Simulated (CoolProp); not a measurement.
The fluid at 348.44 K and 1.25 MPa (gas) is heated at constant pressure to 392.9 K. The same conditions are run with several fluids, on thermodynamics alone (safety and materials aside).

Model: reference Helmholtz-energy equation of state of each fluid (cyclopropane: Polt 1992; CHF3 (R23): Penoncello 2003; R1132(E): Akasaka 2024; nitrous oxide: Lemmon 2006; R13: Platzer 1990), in CoolProp. The equations of Platzer and Polt are older, rougher fits.

```tsv
fluid	heat (kJ/kg)	final density (kg/m³)
cyclopropane	84.1	17.6
CHF3 (R23)	[?]	[?]
R1132(E)	50.7	26.0
nitrous oxide	[?]	[?]
R13	33.5	41.8
```

**Question.** Fill in the missing entries.

**Answer.** 
- CHF3 (R23), heat (kJ/kg): 39.0
- CHF3 (R23), final density (kg/m³): 27.8
- nitrous oxide, heat (kJ/kg): 43.9
- nitrous oxide, final density (kg/m³): 17.3
